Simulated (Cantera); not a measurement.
A Cantera script and its output.

```python
import numpy as np
import cantera as ct

gas = ct.Solution("gri30.yaml")
gas.TPX = 1500, 100000, {'C2H4': 0.0023, 'O2': 0.0075, 'N2': 1}
reactor = ct.IdealGasConstPressureReactor(gas, energy="off", clone=False)
net = ct.ReactorNet([reactor])
net.rtol, net.atol = 1e-08, 1e-18
show = ['C2H4', 'O2', 'HCN', 'CH4', 'HO2']
times = np.geomspace(1e-05, 200, 10)

steps = ct.SolutionArray(gas, extra=["t"])
rows = []
print(f"{'t/s':>10s}{'T/K':>9s}{'P/Pa':>11s}" + "".join(f"{s:>11s}" for s in show))
for t in times:
    while net.time < t:
        t_next = net.step()
        steps.append(gas.state, t=t_next)
    rows.append([np.interp(t, steps.t, y) for y in (steps.T, steps.P, *steps(*show).X.T)])
    print(f"{t:10.3e}{rows[-1][0]:9.1f}{rows[-1][1]:11.4g}" + "".join(f"{x:11.3e}" for x in rows[-1][2:]))
rate = np.gradient(steps.T, steps.t)
print("integrator steps:", len(steps.t))
if steps.T.max() > steps.T[0] + 200:
    print(f"time of steepest temperature rise: {steps.t[rate.argmax()]:.4e} s")
gas.TPX = 1500, 100000, {'C2H4': 0.0023, 'O2': 0.0075, 'N2': 1}
gas.equilibrate("TP")
print(f"equilibrium (TP): T = {gas.T:.1f} K  " + "  ".join(f"{s} {gas[s].X[0]:.3e}" for s in show))
```

Result:

```
       t/s      T/K       P/Pa       C2H4         O2        HCN        CH4        HO2
 1.000e-05   1500.0      1e+05  2.277e-03  7.427e-03  8.894e-19  7.283e-14  2.715e-11
 6.475e-05   1500.0      1e+05  2.276e-03  7.427e-03  1.012e-16  4.931e-11  2.014e-09
 4.192e-04   1500.0      1e+05  6.347e-04  5.672e-03  9.998e-07  4.750e-05  5.061e-06
 2.714e-03   1500.0      1e+05  6.284e-25  1.542e-03  1.260e-11  4.188e-16  3.352e-07
 1.758e-02   1500.0      1e+05  2.142e-28  8.295e-04  9.917e-15  6.078e-19  1.479e-07
 1.138e-01   1500.0      1e+05  1.203e-34  6.160e-04  1.283e-15  2.352e-23  3.689e-08
 7.368e-01   1500.0      1e+05 -1.169e-40  5.893e-04  1.623e-17 -3.258e-26  2.945e-09
 4.771e+00   1500.0      1e+05 -7.140e-40  5.880e-04  3.593e-19 -9.523e-26  5.389e-10
 3.089e+01   1500.0      1e+05  7.011e-45  5.880e-04  3.013e-19  3.139e-29  5.040e-10
 2.000e+02   1500.0      1e+05  7.151e-45  5.879e-04  2.988e-19  3.131e-29  5.039e-10
integrator steps: 2356
equilibrium (TP): T = 1500.0 K  C2H4 5.767e-45  O2 5.583e-04  HCN 1.162e-19  CH4 4.444e-29  HO2 4.848e-10
```

Cantera simulation using GRI-Mech 3.0 (53 species, 325 reactions); the numbers are that mechanism's predictions, not measurements. GRI-Mech 3.0 was tuned for natural gas; its chemistry of ethylene as a main component is partial and can be far from experiment.
